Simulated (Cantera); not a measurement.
Ignition delay

Mixture: 5.81 % C2H4, 19.8 % O2, 74.4 % N2, equivalence ratio 0.88, at 2.40 bar, adiabatic and at constant pressure. Ignition delay is the time to a rise of 400 K.

Model: GRI-Mech 3.0 (53 species, 325 reactions), integrated in Cantera. GRI-Mech 3.0 was tuned for natural gas; its chemistry of ethylene as a main component is partial and can be far from experiment. Where the delays flatten at high temperature, the 400 K rule measures the pace of heat release, not the induction time.

| T0 (K) | delay (ms) |
|---|---|
| 1100 | 9.42 |
| 1175 | 1.05 |
| 1250 | 0.165 |
| 1325 | 0.0524 |
| 1400 | 0.0276 |
| 1475 | 0.0177 |
| 1550 | 0.0125 |
| 1625 | 0.00937 |
| 1700 | 0.00730 |
| 1775 | 0.00585 |

The apparent activation energy between 1625 and 1775 K comes out as 75 kJ/mol.
